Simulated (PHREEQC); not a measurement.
PHREEQC input (ion-association model, wateq4f.dat):

```
SOLUTION 1
  temp 20
  units mol/kgw
  pH 7 charge
  Cl 0.0098
  Cu(2) 0.0049
  B 0.26
END
```

Output (species under 1e-10 mol/kgw left out):

```
Initial solution 1.

-----------------------------Solution composition------------------------------

	Elements           Molality       Moles

	B                 2.600e-01   2.600e-01
	Cl                9.800e-03   9.800e-03
	Cu(2)             4.900e-03   4.900e-03

----------------------------Description of solution----------------------------

                                       pH  =   4.822      Charge balance
                                       pe  =   4.000
                        Activity of water  =   0.995
                 Ionic strength (mol/kgw)  =   1.458e-02
                       Mass of water (kg)  =   1.000e+00
                 Total alkalinity (eq/kg)  =   1.749e-12
                       Temperature (°C)  =  20.00
                  Electrical balance (eq)  =   3.327e-12
 Percent error, 100*(Cat-|An|)/(Cat+|An|)  =   0.00
                               Iterations  =  12
                                  Total H  = 1.117924e+02
                                  Total O  = 5.628622e+01

----------------------------Distribution of species----------------------------

                                               Log       Log       Log    mole V
   Species          Molality    Activity  Molality  Activity     Gamma  cm³/mol

   H+              1.670e-05   1.505e-05    -4.777    -4.822    -0.045      0.00
   OH-             5.080e-10   4.490e-10    -9.294    -9.348    -0.054     (0)
   H2O             5.551e+01   9.953e-01     1.744    -0.002     0.000     18.05
B             2.600e-01
   H3BO3           2.600e-01   2.609e-01    -0.585    -0.584     0.001     (0)
   H2BO3-          1.033e-05   9.090e-06    -4.986    -5.041    -0.056     (0)
Cl            9.800e-03
   Cl-             9.737e-03   8.610e-03    -2.012    -2.065    -0.053     (0)
   CuCl+           6.255e-05   5.540e-05    -4.204    -4.257    -0.053     (0)
   CuCl2           2.416e-07   2.425e-07    -6.617    -6.615     0.001     (0)
Cu(2)         4.900e-03
   Cu+2            4.831e-03   3.066e-03    -2.316    -2.513    -0.197     (0)
   CuCl+           6.255e-05   5.540e-05    -4.204    -4.257    -0.053     (0)
   CuOH+           2.290e-06   2.028e-06    -5.640    -5.693    -0.053     (0)
   Cu2(OH)2+2      1.758e-06   1.086e-06    -5.755    -5.964    -0.209     (0)
   Cu(OH)2         2.793e-07   2.802e-07    -6.554    -6.553     0.001     (0)
   CuCl2           2.416e-07   2.425e-07    -6.617    -6.615     0.001     (0)

------------------------------Saturation indices-------------------------------

  Phase               SI** log IAP   log K(293 K,   1 atm)

  Atacamite        -0.20      7.37    7.57  Cu2(OH)3Cl
  Cu(OH)2          -1.70      7.13    8.83  Cu(OH)2
  H2(g)           -17.64    -20.77   -3.13  H2
  H2O(g)           -1.64     -0.00    1.64  H2O
  Melanothallite  -10.53     -6.64    3.88  CuCl2
  O2(g)           -49.63    -52.48   -2.85  O2
  Tenorite         -0.68      7.13    7.81  CuO

**For a gas, SI = log10(fugacity). Fugacity = pressure * phi / 1 atm.
  For ideal gases, phi = 1.
```

Precipitation was switched off in this run. Rows of some solids may be left out of the saturation table. The pe isn't typed and stays at its default of 4, so the indices of metals, sulfur and redox gases mean little.
